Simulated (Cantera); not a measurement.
A perfectly stirred reactor is fed with C2H6 : O2 : N2 = 0.0086 : 0.037 : 1 (molar parts), equivalence ratio 0.81, at 638 Torr; it is held at 975 K, and followed from long to short residence time.

Model: GRI-Mech 3.0 (53 species, 325 reactions), integrated in Cantera. The temperature is held fixed by assumption; the heat of reaction is taken as removed at once.

Task: What does this change do: temperature 975 to 1573 K?

Result: 
| quantity | before | after |
|---|---|---|
| x(C2H6) at τ = 1.90 s | 0.000181 | 1.87e-7 |
| x(O2) at τ = 1.90 s | 0.0121 | 0.00660 |
| x(HO2) at τ = 1.90 s | 1.23e-5 | 2.06e-7 |
| x(NO) at τ = 1.90 s | 3.16e-11 | 1.04e-5 |
| x(CH3) at τ = 1.90 s | 4.49e-7 | 5.51e-8 |
| x(C2H6) at τ = 44.0 ms | 0.00822 | 1.85e-6 |
| x(O2) at τ = 44.0 ms | 0.0354 | 0.00709 |
| x(HO2) at τ = 44.0 ms | 2.14e-7 | 9.93e-7 |
| x(NO) at τ = 44.0 ms | <1e-12 | 1.39e-5 |
| x(CH3) at τ = 44.0 ms | 9.73e-9 | 8.54e-7 |

Task: What does this change do: C2H6 0.0086 to 0.0022 parts?

Result: 
```json
[
 {"quantity": "x(C2H6) at τ = 1.90 s", "before": "0.000181", "after": "5.34e-5"},
 {"quantity": "x(O2) at τ = 1.90 s", "before": "0.0121", "after": "0.0295"},
 {"quantity": "x(HO2) at τ = 1.90 s", "before": "1.23e-5", "after": "8.37e-6"},
 {"quantity": "x(NO) at τ = 1.90 s", "before": "3.16e-11", "after": "4.95e-12"},
 {"quantity": "x(CH3) at τ = 1.90 s", "before": "4.49e-7", "after": "1.19e-7"},
 {"quantity": "x(C2H6) at τ = 44.0 ms", "before": "0.00822", "after": "0.00212"},
 {"quantity": "x(O2) at τ = 44.0 ms", "before": "0.0354", "after": "0.0356"},
 {"quantity": "x(HO2) at τ = 44.0 ms", "before": "2.14e-7", "after": "5.70e-8"},
 {"quantity": "x(NO) at τ = 44.0 ms", "before": "<1e-12", "after": "<1e-12"},
 {"quantity": "x(CH3) at τ = 44.0 ms", "before": "9.73e-9", "after": "7.56e-9"}
]
```
